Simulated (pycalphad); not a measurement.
CALPHAD calculation (pycalphad, COST 507 light-alloy database (1999)), 1 atm. The data set is of 1999 and partly superseded. The system is extrapolated from its subsystems; higher-order compounds may be missing. Diffusion is slow at the low end, where real alloys seldom reach equilibrium.

Molar enthalpy of Ti-3.24Fe-10.7Si-2.05Mn (at.%) in equilibrium (SER reference):

| T (K) | H (kJ/mol) | phases |
|---|---|---|
| 2250 | 63.03 | liquid |
| 2150 | 58.60 | liquid |
| 2050 | 54.17 | liquid |
| 1950 | 49.74 | liquid |
| 1850 | 45.33 | liquid |
| 1750 | 40.98 | liquid |
| 1650 | 36.76 | liquid |
| 1600 | 34.71 | liquid |
| 1550 | 27.41 | liquid + bcc + SI3TI5 |
| 1500 | 17.82 | bcc + SI3TI5 |
| 1450 | 16.11 | bcc + SI3TI5 |
| 1350 | 12.76 | bcc + SI3TI5 |
| 1250 | 8.42 | bcc + SITI3 |
| 1150 | 5.09 | bcc + SITI3 |
| 1050 | 1.86 | bcc + SITI3 |
| 950 | -1.27 | bcc + SITI3 |
| 850 | -5.19 | SITI3 + bcc + hcp |
| 750 | -10.25 | hcp + SITI3 + LAVES_C14 + FETI |
| 650 | -13.26 | hcp + SITI3 + LAVES_C14 + FETI |
| 550 | -16.15 | hcp + SITI3 + LAVES_C14 + FETI |

Cooling from 1600 K to 1500 K, across the freezing range, releases 16.9 kJ/mol, or 366 J/g. The slope is 41 J/(mol K) in the liquid and 34 J/(mol K) just below the solidus, where it includes any heat of precipitation. Liquidus 1568 K, solidus 1506 K. Changes were sought between steps of 50 K, so a narrower field can be missed.

Database names, with the compositions (at.%) that they take in these runs: SI3TI5: Ti 64 Si 36; SITI3: Ti 75 Si 25; LAVES_C14: Ti 35-42 Mn 28-40 Fe 25-29; FETI: Ti 50 Fe 50.
